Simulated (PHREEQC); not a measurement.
PHREEQC input (ion-association model, phreeqc.dat):

```
SOLUTION 1
  temp 25
  units mol/kgw
  pH 7 charge
  F 0.0296
  N(-3) 0.0028
  Si 0.004
  Cl 0.048
END
```

Output:

```
Initial solution 1.

-----------------------------Solution composition------------------------------

	Elements           Molality       Moles

	Cl                4.800e-02   4.800e-02
	F                 2.960e-02   2.960e-02
	N(-3)             2.800e-03   2.800e-03
	Si                4.000e-03   4.000e-03

----------------------------Description of solution----------------------------

                                       pH  =   1.349      Charge balance
                                       pe  =   4.000
    Specific Conductance (µS/cm,  25°C)  = 19275
                        Density (g/cm³)  =   0.99836
                               Volume (L)  =   1.00415
                        Activity of water  =   0.998
                 Ionic strength (mol/kgw)  =   5.946e-02
                       Mass of water (kg)  =   1.000e+00
                 Total alkalinity (eq/kg)  =  -7.480e-02
                       Temperature (°C)  =  25.00
                  Electrical balance (eq)  =   9.728e-13
 Percent error, 100*(Cat-|An|)/(Cat+|An|)  =   0.00
                               Iterations  =   9
                                  Total H  = 1.110842e+02
                                  Total O  = 5.550712e+01

----------------------------Distribution of species----------------------------

                                               Log       Log       Log    mole V
   Species          Molality    Activity  Molality  Activity     Gamma  cm³/mol

   H+              5.288e-02   4.477e-02    -1.277    -1.349    -0.072      0.00
   OH-             2.822e-13   2.256e-13   -12.550   -12.647    -0.097     -3.84
   H2O             5.551e+01   9.981e-01     1.744    -0.001     0.000     18.07
Cl            4.800e-02
   Cl-             4.800e-02   3.854e-02    -1.319    -1.414    -0.095     18.27
F             2.960e-02
   HF              6.817e-03   6.911e-03    -2.166    -2.160     0.006     12.50
   SiF6-2          3.775e-03   1.666e-03    -2.423    -2.778    -0.355     43.37
   F-              1.287e-04   1.029e-04    -3.890    -3.987    -0.097     -1.12
   HF2-            3.365e-06   2.729e-06    -5.473    -5.564    -0.091     22.26
H(0)          2.800e-14
   H2              1.400e-14   1.419e-14   -13.854   -13.848     0.006     28.61
N(-3)         2.800e-03
   NH4+            2.800e-03   2.206e-03    -2.553    -2.656    -0.104     18.13
   NH3             2.769e-11   2.807e-11   -10.558   -10.552     0.006     24.42
O(0)          0.000e+00
   O2              0.000e+00   0.000e+00   -64.692   -64.686     0.006     30.40
Si            4.000e-03
   SiF6-2          3.775e-03   1.666e-03    -2.423    -2.778    -0.355     43.37
   H4SiO4          2.255e-04   2.286e-04    -3.647    -3.641     0.006     52.08
   H3SiO4-         9.351e-13   7.528e-13   -12.029   -12.123    -0.094     28.17
   H2SiO4-2        2.544e-24   1.144e-24   -23.594   -23.942    -0.347     (0)

------------------------------Saturation indices-------------------------------

  Phase               SI** log IAP   log K(298 K,   1 atm)

  Chalcedony       -0.09     -3.64   -3.55  SiO2
  H2(g)           -10.75    -13.85   -3.10  H2
  H2O(g)           -1.50     -0.00    1.50  H2O
  NH3(g)          -12.35    -10.55    1.80  NH3
  O2(g)           -61.79    -64.69   -2.89  O2
  Quartz            0.34     -3.64   -3.98  SiO2
  SiO2(a)          -0.93     -3.64   -2.71  SiO2

**For a gas, SI = log10(fugacity). Fugacity = pressure * phi / 1 atm.
  For ideal gases, phi = 1.
```

This is a speciation only: nothing precipitates in the calculation. The solution is supersaturated, for example in Quartz (slow to form), so a real one may precipitate; this is no full list. SiF6-2 is the database's only silicon fluoride. Rows of some solids may be left out of the saturation table. The pe isn't typed and stays at its default of 4, so the indices of metals, sulfur and redox gases mean little. The printed conductance leaves out ions that have no diffusion coefficient in the database.
